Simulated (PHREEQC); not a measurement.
Part of a PHREEQC output (ion-association model, wateq4f.dat) (species under 1e-09 mol/kgw left out):

```
Initial solution 1.

-----------------------------Solution composition------------------------------

	Elements           Molality       Moles

	C(4)              1.500e-03   1.500e-03
	Cl                2.730e-01   2.730e-01
	Fe(3)             9.100e-02   9.100e-02
	N(5)              1.600e-03   1.600e-03
	Na                3.610e-02   3.610e-02
	S(6)              8.100e-03   8.100e-03
	Se(6)             1.400e-02   1.400e-02

----------------------------Description of solution----------------------------

                                       pH  =   1.836      Charge balance
                                       pe  =   4.000
                        Activity of water  =   0.994
                 Ionic strength (mol/kgw)  =   3.952e-01
                       Mass of water (kg)  =   1.000e+00
                 Total alkalinity (eq/kg)  =  -1.917e-01
                       Total CO2 (mol/kg)  =   1.500e-03
                       Temperature (°C)  =  25.00
                  Electrical balance (eq)  =  -3.996e-11
 Percent error, 100*(Cat-|An|)/(Cat+|An|)  =  -0.00
                               Iterations  =  13
                                  Total H  = 1.110483e+02
                                  Total O  = 5.561548e+01

----------------------------Distribution of species----------------------------

                                               Log       Log       Log    mole V
   Species          Molality    Activity  Molality  Activity     Gamma  cm³/mol

   H+              1.890e-02   1.460e-02    -1.723    -1.836    -0.112      0.00
   H2O             5.551e+01   9.936e-01     1.744    -0.003     0.000     18.07
C(4)          1.500e-03
   CO2             1.500e-03   1.643e-03    -2.824    -2.784     0.040     (0)
   HCO3-           7.050e-08   4.973e-08    -7.152    -7.303    -0.152     (0)
Cl            2.730e-01
   Cl-             2.157e-01   1.425e-01    -0.666    -0.846    -0.180     (0)
   FeCl+2          4.053e-02   9.480e-03    -1.392    -2.023    -0.631     (0)
   FeCl2+          8.259e-03   6.033e-03    -2.083    -2.219    -0.136     (0)
   FeCl3           7.847e-05   8.594e-05    -4.105    -4.066     0.040     (0)
Fe(3)         9.100e-02
   FeCl+2          4.053e-02   9.480e-03    -1.392    -2.023    -0.631     (0)
   Fe+3            2.252e-02   2.204e-03    -1.647    -2.657    -1.009     (0)
   FeCl2+          8.259e-03   6.033e-03    -2.083    -2.219    -0.136     (0)
   FeSO4+          6.251e-03   4.347e-03    -2.204    -2.362    -0.158     (0)
   FeOH+2          4.140e-03   9.682e-04    -2.383    -3.014    -0.631     (0)
   Fe2(OH)2+4      3.840e-03   2.523e-05    -2.416    -4.598    -2.182     (0)
   FeHSO4+2        5.969e-04   1.700e-04    -3.224    -3.770    -0.546     (0)
   Fe3(OH)4+5      2.956e-04   1.150e-07    -3.529    -6.939    -3.410     (0)
   FeCl3           7.847e-05   8.594e-05    -4.105    -4.066     0.040     (0)
   Fe(OH)2+        3.093e-05   2.182e-05    -4.510    -4.661    -0.152     (0)
   Fe(SO4)2-       2.343e-05   1.711e-05    -4.630    -4.767    -0.136     (0)
N(5)          1.600e-03
   NO3-            1.600e-03   1.014e-03    -2.796    -2.994    -0.198     (0)
Na            3.610e-02
   Na+             3.607e-02   2.577e-02    -1.443    -1.589    -0.146     (0)
   NaSO4-          3.295e-05   2.324e-05    -4.482    -4.634    -0.152     (0)
S(6)          8.100e-03
   FeSO4+          6.251e-03   4.347e-03    -2.204    -2.362    -0.158     (0)
   SO4-2           7.978e-04   1.799e-04    -3.098    -3.745    -0.647     (0)
   FeHSO4+2        5.969e-04   1.700e-04    -3.224    -3.770    -0.546     (0)
   HSO4-           3.745e-04   2.554e-04    -3.427    -3.593    -0.166     (0)
   NaSO4-          3.295e-05   2.324e-05    -4.482    -4.634    -0.152     (0)
   Fe(SO4)2-       2.343e-05   1.711e-05    -4.630    -4.767    -0.136     (0)
Se(6)         1.400e-02
   SeO4-2          1.111e-02   3.163e-03    -1.954    -2.500    -0.546     (0)
   HSeO4-          2.890e-03   2.111e-03    -2.539    -2.676    -0.136     (0)

------------------------------Saturation indices-------------------------------

  Phase               SI** log IAP   log K(298 K,   1 atm)

  CO2(g)           -1.32     -2.78   -1.47  CO2
  Fe(OH)2.7Cl.3     5.08      2.04   -3.04  Fe(OH)2.7Cl0.3
  Fe(OH)3(a)       -2.05      2.84    4.89  Fe(OH)3
  Goethite          3.84      2.84   -1.00  FeOOH
  H2(g)           -11.67    -14.82   -3.15  H2
  H2O(g)           -1.51     -0.00    1.51  H2O
  Halite           -4.02     -2.44    1.58  NaCl
  Hematite          9.70      5.69   -4.01  Fe2O3
  Jarosite-Na      -0.77     -6.05   -5.28  NaFe3(SO4)2(OH)6
  JarositeH        -0.91     -6.30   -5.39  (H3O)Fe3(SO4)2(OH)6
  Maghemite        -0.69      5.69    6.39  Fe2O3
  Mirabilite       -5.84     -6.95   -1.11  Na2SO4:10H2O
  Nahcolite        -8.34     -8.89   -0.55  NaHCO3
  Natron          -17.69    -19.00   -1.31  Na2CO3:10H2O
  O2(g)           -59.85    -62.74   -2.89  O2
  Thenardite       -6.74     -6.92   -0.18  Na2SO4
  Thermonatrite   -19.10    -18.98    0.12  Na2CO3:H2O
  Trona           -27.08    -27.87   -0.80  NaHCO3:Na2CO3:2H2O

**For a gas, SI = log10(fugacity). Fugacity = pressure * phi / 1 atm.
  For ideal gases, phi = 1.
```

**Question.** What share of the Se does its main species hold, and what mean charge does dissolved Se carry?

**Answer.** SeO4-2 holds 79 % of the Se; over all its species the charge per Se is -1.79.

No solid was allowed to form. Saturation is exceeded, for instance for Hematite (slow to form), Goethite (slow to form); the values hold only as long as no solid forms. Species that the database lacks are ignored. Rows of some solids may be left out of the saturation table. The pe isn't typed and stays at its default of 4, so the indices of metals, sulfur and redox gases mean little.
